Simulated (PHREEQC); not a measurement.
Part of a PHREEQC output (ion-association model, wateq4f.dat) (species under 1e-09 mol/kgw left out):

```
Initial solution 1.

-----------------------------Solution composition------------------------------

	Elements           Molality       Moles

	C(4)              3.679e-06   3.679e-06  Equilibrium with CO2(g)
	F                 8.600e-02   8.600e-02
	S(6)              5.100e-02   5.100e-02
	Si                1.150e-02   1.150e-02

----------------------------Description of solution----------------------------

                                       pH  =   1.238      Charge balance
                                       pe  =   4.000
                        Activity of water  =   0.997
                 Ionic strength (mol/kgw)  =   8.259e-02
                       Mass of water (kg)  =   1.000e+00
                 Total alkalinity (eq/kg)  =  -1.880e-01
                       Total CO2 (mol/kg)  =   3.679e-06
                       Temperature (°C)  =  86.00
                  Electrical balance (eq)  =  -2.044e-13
 Percent error, 100*(Cat-|An|)/(Cat+|An|)  =  -0.00
                               Iterations  =  24
                                  Total H  = 1.111827e+02
                                  Total O  = 5.572434e+01

----------------------------Distribution of species----------------------------

                                               Log       Log       Log    mole V
   Species          Molality    Activity  Molality  Activity     Gamma  cm³/mol

   H+              7.088e-02   5.779e-02    -1.149    -1.238    -0.089      0.00
   H2O             5.551e+01   9.971e-01     1.744    -0.001     0.000     18.61
C(4)          3.679e-06
   CO2             3.679e-06   3.750e-06    -5.434    -5.426     0.008     (0)
F             8.600e-02
   HF              3.729e-02   3.800e-02    -1.428    -1.420     0.008     (0)
   SiF6-2          7.972e-03   2.843e-03    -2.098    -2.546    -0.448     (0)
   H2F2            3.261e-04   3.324e-04    -3.487    -3.478     0.008     (0)
   F-              1.734e-04   1.303e-04    -3.761    -3.885    -0.124     (0)
   HF2-            2.770e-05   2.081e-05    -4.558    -4.682    -0.124     (0)
S(6)          5.100e-02
   HSO4-           4.726e-02   3.621e-02    -1.325    -1.441    -0.116     (0)
   SO4-2           3.737e-03   1.323e-03    -2.428    -2.879    -0.451     (0)
Si            1.150e-02
   SiF6-2          7.972e-03   2.843e-03    -2.098    -2.546    -0.448     (0)
   H4SiO4          3.528e-03   3.596e-03    -2.452    -2.444     0.008     (0)

------------------------------Saturation indices-------------------------------

  Phase               SI** log IAP   log K(359 K,   1 atm)

  Chalcedony        0.52     -2.44   -2.96  SiO2
  CO2(g)           -3.50     -5.43   -1.93  CO2
  Cristobalite      0.46     -2.44   -2.90  SiO2
  H2(g)           -10.48    -13.85   -3.37  H2
  H2O(g)           -0.20     -0.00    0.20  H2O
  O2(g)           -45.24    -48.35   -3.11  O2
  Quartz            0.79     -2.44   -3.23  SiO2
  Silicagel         0.02     -2.44   -2.47  SiO2
  SiO2(a)          -0.15     -2.44   -2.30  SiO2

**For a gas, SI = log10(fugacity). Fugacity = pressure * phi / 1 atm.
  For ideal gases, phi = 1.
```

**Question.** What share of the S does its main species hold, and what mean charge does dissolved S carry?

**Answer.** HSO4- holds 93 % of the S; over all its species the charge per S is -1.07.

Precipitation was switched off in this run. Saturation is exceeded, for instance for Quartz (slow to form), Chalcedony (slow to form); the values hold only as long as no solid forms. Constants without temperature data keep their 25 °C values here. SiF6-2 is the database's only silicon fluoride. Rows of some solids may be left out of the saturation table. The pe isn't typed and stays at its default of 4, so the indices of metals, sulfur and redox gases mean little. Solids whose constants lack an enthalpy keep their 25 °C log K in the table.
